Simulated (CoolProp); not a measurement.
A single-stage vapour-compression cycle with the fluid: evaporating at 238.15 K (dew point), condensing at 296.15 K (bubble point), superheat 0 K, subcooling 5 K, compressor efficiency 0.65, no pressure losses. The same conditions are run with several fluids, on thermodynamics alone (safety and materials aside).

Values from CoolProp's reference Helmholtz-energy equation of state of each fluid (isobutene: Lemmon 2005; propane: Lemmon 2009; R1123: Akasaka 2020; isobutane: Bücker 2006; carbonyl sulfide: Lemmon 2006; R507A: Lemmon 2003). Blends and air are pseudo-pure fits.

| fluid | cooling COP | pressure ratio | discharge temperature (K) | refrigerating effect (kJ/kg) | volumetric capacity (kJ/m³) |
|---|---|---|---|---|---|
| isobutene | ___ | 9.84 | 330.9 | 299 | 252 |
| propane | 2.12 | 6.59 | 332.2 | 288 | 923 |
| R1123 | 1.94 | 6.10 | 334.8 | 129 | ___ |
| isobutane | ___ | ___ | 321.2 | 266 | 293 |
| carbonyl sulfide | 2.17 | 6.26 | 397.2 | 231 | 1430 |
| R507A | 1.98 | 7.04 | 323.2 | 117 | 1080 |

Some entries are withheld; supply them.


- isobutene, cooling COP: 2.21
- R1123, volumetric capacity (kJ/m³): 1920
- isobutane, cooling COP: 2.16
- isobutane, pressure ratio: 8.99
